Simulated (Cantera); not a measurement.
Cantera with NASA thermochemical tables; ideal gases at 1 bar, condensed phases pure. Values are per mole of reaction as written; species without (g) are pure solids or liquids, kept so even where they would boil at 1 bar.

Task: Between 1048 and 1798 K, where is each reaction favourable under standard conditions?
- 2 CrO₃(g) + N₂(g) + 3 H₂(g) = 2 CrN + 6 OH(g)

Result: 
- 2 CrO₃(g) + N₂(g) + 3 H₂(g) = 2 CrN + 6 OH(g): ΔG° is 508 kJ at 1048 K and 440 kJ at 1798 K; it stays positive (K < 1). ΔH° is 612 kJ and ΔS° 96 J/K at 1798 K.
